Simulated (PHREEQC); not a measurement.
CaCl2 is added in steps, without added water, to 1 kg of water holding 0.0035 mol/kgw FeSO4, 0.037 mol/kgw H3AsO4, 0.00078 mol/kgw H2SO4 and 0.00031 mol/kgw Na2SO4, at 25 °C. No oxygen is let in. No CO2 enters from the air. Only these solids could form: Gypsum, Portlandite, Ca3(AsO4)2:4w, Halite, Mirabilite, Melanterite.

Base run: PHREEQC, ion-association model, wateq4f.dat. Each further column changes one thing. The table gives FeSO4 (mol/kgw).

```
CaCl2 added (mol)      base  0.021 mol/kgw NH3 added  H2SO4 from 0.00078 to 0.000858 mol/kgw  diluted 2-fold with water  no solid may form
-----------------  --------  -----------------------  --------------------------------------  -------------------------  -----------------
0                  0.000412                 0.000435                                0.000417                   0.000156           0.000412
0.006875           0.000290                 0.000316                                0.000293                    9.51e-5           0.000290
0.01203            0.000237                 0.000262                                0.000241                    7.43e-5           0.000237
0.01891            0.000192                 0.000213                                0.000195                    5.78e-5           0.000192
0.02406            0.000168                 0.000187                                0.000171                    4.97e-5           0.000168
0.03094            0.000144                 0.000161                                0.000147                    4.19e-5           0.000144
0.03609            0.000131                 0.000145                                0.000133                    3.75e-5           0.000131
0.04297            0.000116                 0.000129                                0.000118                    3.30e-5           0.000116
0.04813            0.000107                 0.000119                                0.000108                    3.02e-5           0.000107
0.055               9.67e-5                 0.000107                                 9.82e-5                    2.72e-5            9.67e-5
```

The database has no arsenate complexes of Ca.
